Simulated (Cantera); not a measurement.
A perfectly stirred reactor is fed with CH4 : CO2 : H2 : N2 = 1 : 1.2 : 0.33 : 0.0032 (molar parts), at 5.00 bar; it is held at 2075 K, and followed from long to short residence time.

Detailed kinetics in Cantera: GRI-Mech 3.0 (53 species, 325 reactions).

### Question
Predict: x(CH4) at τ = 0.520 s; x(CO2) at τ = 0.520 s; x(H2) at τ = 0.520 s; x(H) at τ = 0.520 s; x(CH2) at τ = 0.520 s; x(CH4) at τ = 13.0 ms; x(CO2) at τ = 13.0 ms; x(H2) at τ = 13.0 ms; x(H) at τ = 13.0 ms; x(CH2) at τ = 13.0 ms.

### Answer
- x(CH4) at τ = 0.520 s: 0.00248
- x(CO2) at τ = 0.520 s: 0.00904
- x(H2) at τ = 0.520 s: 0.468
- x(H) at τ = 0.520 s: 0.000819
- x(CH2) at τ = 0.520 s: 2.07e-7
- x(CH4) at τ = 13.0 ms: 0.0146
- x(CO2) at τ = 13.0 ms: 0.0268
- x(H2) at τ = 13.0 ms: 0.392
- x(H) at τ = 13.0 ms: 0.000747
- x(CH2) at τ = 13.0 ms: 1.65e-6
